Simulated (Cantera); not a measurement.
Mixture: C2H4 : O2 : N2 = 1 : 5.17 : 19.4 (molar parts), equivalence ratio 0.58, at 0.810 bar, adiabatic and at constant pressure. Ignition delay is the time to a rise of 400 K.

Computed with Cantera and GRI-Mech 3.0 (53 species, 325 reactions). GRI-Mech 3.0 was tuned for natural gas; its chemistry of ethylene as a main component is partial and can be far from experiment.

Question: What does this change do: O2 5.17 to 7.1 parts?

Answer: 
```json
[
 {"quantity": "delay at 1148 K", "before": "1.05 ms", "after": "0.785 ms"},
 {"quantity": "delay at 1198 K", "before": "0.383 ms", "after": "0.330 ms"},
 {"quantity": "delay at 1248 K", "before": "0.212 ms", "after": "0.192 ms"},
 {"quantity": "delay at 1298 K", "before": "0.140 ms", "after": "0.129 ms"},
 {"quantity": "delay at 1348 K", "before": "0.100 ms", "after": "94.2 µs"},
 {"quantity": "delay at 1398 K", "before": "76.3 µs", "after": "72.0 µs"},
 {"quantity": "apparent activation energy between 1298 and 1398 K", "before": "91 kJ/mol", "after": "88 kJ/mol"}
]
```
